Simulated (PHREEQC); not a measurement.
Part of a PHREEQC output (ion-association model, wateq4f.dat) (species under 1e-09 mol/kgw left out):

```
Initial solution 1.

-----------------------------Solution composition------------------------------

	Elements           Molality       Moles

	F                 3.929e-01   3.929e-01
	N(-3)             1.960e-01   1.960e-01
	Si                4.800e-02   4.800e-02

----------------------------Description of solution----------------------------

                                       pH  =   4.410      Charge balance
                                       pe  =   4.000
                        Activity of water  =   0.994
                 Ionic strength (mol/kgw)  =   2.440e-01
                       Mass of water (kg)  =   1.000e+00
                 Total alkalinity (eq/kg)  =  -1.969e-01
                       Temperature (°C)  =  20.00
                  Electrical balance (eq)  =  -9.916e-11
 Percent error, 100*(Cat-|An|)/(Cat+|An|)  =  -0.00
                               Iterations  =  10
                                  Total H  = 1.118013e+02
                                  Total O  = 5.550622e+01

----------------------------Distribution of species----------------------------

                                               Log       Log       Log    mole V
   Species          Molality    Activity  Molality  Activity     Gamma  cm³/mol

   H+              4.915e-05   3.889e-05    -4.308    -4.410    -0.102      0.00
   H2O             5.551e+01   9.941e-01     1.744    -0.003     0.000     18.05
F             3.929e-01
   F-              9.872e-02   6.838e-02    -1.006    -1.165    -0.159     (0)
   SiF6-2          4.800e-02   1.346e-02    -1.319    -1.871    -0.552     (0)
   HF              3.449e-03   3.648e-03    -2.462    -2.438     0.024     (0)
   HF2-            1.325e-03   9.179e-04    -2.878    -3.037    -0.159     (0)
   H2F2            3.918e-05   4.145e-05    -4.407    -4.383     0.024     (0)
N(-3)         1.960e-01
   NH4+            1.960e-01   1.452e-01    -0.708    -0.838    -0.130     (0)
   NH3             1.486e-06   1.486e-06    -5.828    -5.828     0.000     (0)
Si            4.800e-02
   SiF6-2          4.800e-02   1.346e-02    -1.319    -1.871    -0.552     (0)
   H4SiO4          2.198e-08   2.325e-08    -7.658    -7.634     0.024     (0)

------------------------------Saturation indices-------------------------------

  Phase               SI** log IAP   log K(293 K,   1 atm)

  Chalcedony       -4.02     -7.63   -3.61  SiO2
  Cristobalite     -3.97     -7.63   -3.66  SiO2
  H2(g)           -16.82    -19.95   -3.13  H2
  H2O(g)           -1.64     -0.00    1.64  H2O
  NH3(g)           -7.70     -5.83    1.87  NH3
  O2(g)           -51.28    -54.13   -2.85  O2
  Quartz           -3.57     -7.63   -4.06  SiO2
  Silicagel        -4.55     -7.63   -3.07  SiO2
  SiO2(a)          -4.87     -7.63   -2.75  SiO2

**For a gas, SI = log10(fugacity). Fugacity = pressure * phi / 1 atm.
  For ideal gases, phi = 1.
```

Q: What share of the F does its main species hold, and what mean charge does dissolved F carry?

A: SiF6-2 holds 73 % of the F; over all its species the charge per F is -0.50.

This is a speciation only: nothing precipitates in the calculation. SiF6-2 is the database's only silicon fluoride. Rows of some solids may be left out of the saturation table. The pe isn't typed and stays at its default of 4, so the indices of metals, sulfur and redox gases mean little.
